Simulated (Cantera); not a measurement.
A Cantera script and what it prints.

```python
import numpy as np
import cantera as ct

gas_names = """
    C CCL CCL2 CCL3 CCL4 CH CHCL CHCL3 CH2 CH2CL2 CH3 CH3CL CH4 C2 C2CL2 C2CL4 C2CL6 C2H C2HCL
    C2H2,acetylene C2H2,vinylidene C2H3,vinyl C2H4 C2H5 C2H6 C3 C3H3,propargyl C3H4,allene C3H4,propyne
    C3H4,cyclo- C3H5,allyl C3H6,propylene C3H6,cyclo- C3H7,n-propyl C3H7,i-propyl C3H8 C4 C4H2
    C4H4,1,3-cyclo- C4H6,butadiene C4H6,2-butyne C4H6,cyclo- C4H8,1-butene C4H8,cis2-buten
    C4H8,tr2-butene C4H8,isobutene C4H8,cyclo- C4H9,n-butyl C4H9,i-butyl C4H9,s-butyl C4H9,t-butyl
    C4H10,isobutane C4H10,n-butane C5 C5H6,1,3cyclo- C5H8,cyclo- C5H10,1-pentene C5H10,cyclo-
    C5H11,pentyl C5H11,t-pentyl C5H12,n-pentane C5H12,i-pentane CH3C(CH3)2CH3 C6H2 C6H5,phenyl C6H6
    C6H10,cyclo- C6H12,1-hexene C6H12,cyclo- C6H13,n-hexyl C7H7,benzyl C7H8 C7H14,1-heptene
    C7H15,n-heptyl C7H16,n-heptane C8H8,styrene C8H10,ethylbenz C8H16,1-octene C8H17,n-octyl
    C8H18,isooctane C8H18,n-octane C9H19,n-nonyl C10H8,naphthale C10H21,n-decyl C12H9,o-bipheny
    C12H10,bipheny CL CL2 H HCL H2 Si SiC SiC2 SiC4H12 SiCL SiCL2 SiCL3 SiCL4 SiH SiHCL3 SiH2 SiH2CL2
    SiH3 SiH3CL SiH4 Si2 Si2C Si3
""".split()
cond_names = """
    C(gr) C6H6(L) C7H8(L) C8H18(L),n-octa Si(cr) Si(L) SiC(b)
""".split()


def load(file, names, dense=False):
    # The tables refer to 1 bar. Condensed volumes are neglected.
    table = {s.name: s for s in ct.Species.list_from_file(file)}
    out = []
    for n in names:
        d = dict(table[n].input_data)
        d["thermo"] = dict(d["thermo"], **{"reference-pressure": 1e5})
        if dense:
            d["equation-of-state"] = {"model": "constant-volume", "density": "1e6 g/cm^3"}
        out.append(ct.Species.from_dict(d))
    return out


gas = ct.Solution(thermo="ideal-gas", species=load("nasa_gas.yaml", gas_names))
cond = {s.name: ct.Solution(thermo="fixed-stoichiometry", species=[s], name=s.name)
        for s in load("nasa_condensed.yaml", cond_names, dense=True)}
atoms = {
    'CH3SiH3': {'C': 1, 'H': 6, 'Si': 1},
    'HCl': {'H': 1, 'CL': 1},
    'H2': {'H': 2},
}
top_T = {'C(gr)': 4500, 'SiC(b)': 3050}  # K; cautious upper limits of use, not melting points


def equilibrate(T, P, feed):
    n = {}
    for name, mol in feed.items():
        for a, k in atoms[name].items():
            n[a] = n.get(a, 0.0) + k * mol
    gas.TPX = T, P, n
    mass = sum(n.values()) * gas.mean_molecular_weight
    gas.equilibrate("TP")
    valid = [c for c in cond.values() if c.min_temp <= T <= top_T.get(c.name, c.max_temp)]
    mix = ct.Mixture([(gas, mass / gas.mean_molecular_weight)] + [(c, 0.0) for c in valid])
    mix.T, mix.P = T, P
    mix.equilibrate("TP", solver="vcs", rtol=1e-11, max_steps=5000)
    return mix


results = []
feed = {'CH3SiH3': 1, 'HCl': 0.045, 'H2': 19}  # mol
P = 133.322  # Pa
for T in [1550, 1625, 1700, 1775, 1850, 1925, 2000, 2075]:
    mix = equilibrate(T, P, feed)
    results.append((T, P, feed, dict(zip(mix.species_names, mix.species_moles))))

top = {s: max(r[3][s] / sum(r[3][g] for g in gas_names) for r in results) for s in gas_names}
cols = sorted((s for s in top if top[s] > 1e-06), key=lambda s: -top[s])[:5]
seen = [c for c in cond_names if any(r[3].get(c, 0) > 1e-12 for r in results)]
print("log10 of partial pressures in bar; condensed amounts in mol")
print(f"{'T/K':>10s}" + "".join(f"{s[:9]:>10s}" for s in cols + seen))
for T, P, feed, n in results:
    ng = sum(n[g] for g in gas_names)
    print(f"{T:10.4g}" + "".join(f"{np.log10(max(n[s] / ng * P / 1e5, 1e-99)):10.3f}" for s in cols)
          + "".join(f"{n.get(c, 0):10.4g}" for c in seen))
```

Output:

```
log10 of partial pressures in bar; condensed amounts in mol
       T/K        H2         H        Si       HCL C2H2,acet     C(gr)    SiC(b)
      1550    -2.876    -5.940    -8.848    -5.566    -9.044         0         1
      1625    -2.877    -5.590    -8.182    -5.567    -8.421         0    0.9999
      1700    -2.878    -5.271    -7.582    -5.568    -7.842         0    0.9995
      1775    -2.879    -4.978    -7.037    -5.570    -7.307         0    0.9983
      1850    -2.883    -4.710    -6.537    -5.574    -6.815         0    0.9947
      1925    -2.888    -4.463    -6.077    -5.580    -6.363         0    0.9846
      2000    -2.897    -4.237    -5.622    -5.591    -6.011  0.008018    0.9544
      2075    -2.911    -4.030    -5.137    -5.609    -5.817   0.07368    0.8543
```

Cantera equilibrium calculation (NASA polynomials, part measured and part estimated; ideal gas, pure solids and liquids). The feed counts by its element totals alone. Gases not in the tables: Si2H6 and higher silanes.
